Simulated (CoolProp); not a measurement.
A single-stage vapour-compression cycle with the fluid: evaporating at 263.15 K (dew point), condensing at 292.15 K (bubble point), superheat 8 K, subcooling 5 K, compressor efficiency 0.8, no pressure losses. The same conditions are run with several fluids, on thermodynamics alone (safety and materials aside).

Values from CoolProp's reference Helmholtz-energy equation of state of each fluid (propylene: Lemmon 2013; R22: Kamei 1995; 1-butene: Lemmon 2005; R1123: Akasaka 2020; R134a: Tillner-Roth 1994; R365MFC: Lemmon 2016).

```csv
fluid,cooling COP,pressure ratio,discharge temperature (K),refrigerating effect (kJ/kg),volumetric capacity (kJ/m³)
propylene,6.51,2.31,313.7,346,3030
R22,6.52,2.49,322.8,190,2800
1-butene,6.76,2.82,309.6,354,799
R1123,6.17,2.28,312.4,154,5190
R134a,6.62,2.76,310.2,180,1740
R365MFC,6.80,4.05,300.6,186,135
```
